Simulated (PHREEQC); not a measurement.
Predominance of Ag at 25 °C: total Ag 2e-05 mol/kgw, in an inert sodium salt; pH is set by adding NaOH or an inert acid, and the ionic strength runs from 0.0011 to 0.14 mol/kgw over the map. No CO2 enters from the air. The second axis is pe, inside the stability field of water, with full redox equilibrium. The run lets Ag2O, AgMetal precipitate or redissolve, and no other solid.  Each point names the form that holds most of the Ag.

Equilibrium calculation in PHREEQC: ion-association model, wateq4f.dat.

Problem. Which form predominates at each of these points? (1) pH 9, pe 5 (Eh 0.30 V); (2) pH 10, pe 5 (Eh 0.30 V); (3) pH 2, pe 11 (Eh 0.65 V).

Solution. (1) AgMetal (solid); (2) AgMetal (solid); (3) Ag+.

Phases and species missing from the database can't appear, and slow reactions may keep a real system off this map.
